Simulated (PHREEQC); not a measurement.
PHREEQC input (ion-association model, phreeqc.dat):

```
SOLUTION 1
  temp 71
  units mol/kgw
  pH 7 charge
  S(6) 0.201
  Mn(2) 0.081
  Mg 0.12
END
```

Output (species under 1e-12 mol/kgw left out):

```
Initial solution 1.

-----------------------------Solution composition------------------------------

	Elements           Molality       Moles

	Mg                1.200e-01   1.200e-01
	Mn(2)             8.100e-02   8.100e-02
	S(6)              2.010e-01   2.010e-01

----------------------------Description of solution----------------------------

                                       pH  =   5.943      Charge balance
                                       pe  =   4.000
    Specific Conductance (µS/cm,  71°C)  = 21539
                        Density (g/cm³)  =   1.00227
                               Volume (L)  =   1.02435
                        Activity of water  =   0.995
                 Ionic strength (mol/kgw)  =   2.566e-01
                       Mass of water (kg)  =   1.000e+00
                 Total alkalinity (eq/kg)  =   7.936e-14
                       Temperature (°C)  =  71.00
                  Electrical balance (eq)  =   1.136e-09
 Percent error, 100*(Cat-|An|)/(Cat+|An|)  =   0.00
                               Iterations  =   7
                                  Total H  = 1.110125e+02
                                  Total O  = 5.631023e+01

----------------------------Distribution of species----------------------------

                                               Log       Log       Log    mole V
   Species          Molality    Activity  Molality  Activity     Gamma  cm³/mol

   H+              1.474e-06   1.139e-06    -5.832    -5.943    -0.112      0.00
   OH-             2.231e-07   1.482e-07    -6.652    -6.829    -0.177     -3.30
   H2O             5.551e+01   9.955e-01     1.744    -0.002     0.000     18.44
Mg            1.200e-01
   MgSO4           8.811e-02   9.348e-02    -1.055    -1.029     0.026      6.88
   Mg+2            3.188e-02   9.331e-03    -1.496    -2.030    -0.534    -22.24
   MgOH+           1.474e-06   1.082e-06    -5.831    -5.966    -0.134     (0)
Mn(2)         8.100e-02
   MnSO4           4.873e-02   5.170e-02    -1.312    -1.287     0.026     10.28
   Mn+2            3.226e-02   8.878e-03    -1.491    -2.052    -0.560    -17.67
   MnOH+           7.304e-06   5.135e-06    -5.136    -5.289    -0.153     (0)
S(6)          2.010e-01
   MgSO4           8.811e-02   9.348e-02    -1.055    -1.029     0.026      6.88
   SO4-2           6.414e-02   1.531e-02    -1.193    -1.815    -0.622     18.36
   MnSO4           4.873e-02   5.170e-02    -1.312    -1.287     0.026     10.28
   HSO4-           7.527e-06   5.391e-06    -5.123    -5.268    -0.145     42.02

------------------------------Saturation indices-------------------------------

  Phase               SI** log IAP   log K(344 K,   1 atm)

  H2(g)           -20.07    -23.21   -3.14  H2
  H2O(g)           -0.50     -0.00    0.50  H2O
  Hausmannite      -1.79     49.38   51.17  Mn3O4
  Manganite        -5.57     19.77   25.34  MnOOH
  O2(g)           -30.01    -33.10   -3.09  O2
  Pyrochroite      -5.37      9.83   15.20  Mn(OH)2
  Pyrolusite       -5.28     29.72   35.00  MnO2:H2O

**For a gas, SI = log10(fugacity). Fugacity = pressure * phi / 1 atm.
  For ideal gases, phi = 1.
```

No solid was allowed to form. Complexes and solids missing from the database can't appear. Away from 25 °C the constants follow the database's enthalpies or fits; those with neither stay at their 25 °C values. Rows of some solids may be left out of the saturation table. The pe isn't typed and stays at its default of 4, so the indices of metals, sulfur and redox gases mean little. Solids whose constants lack an enthalpy keep their 25 °C log K in the table.
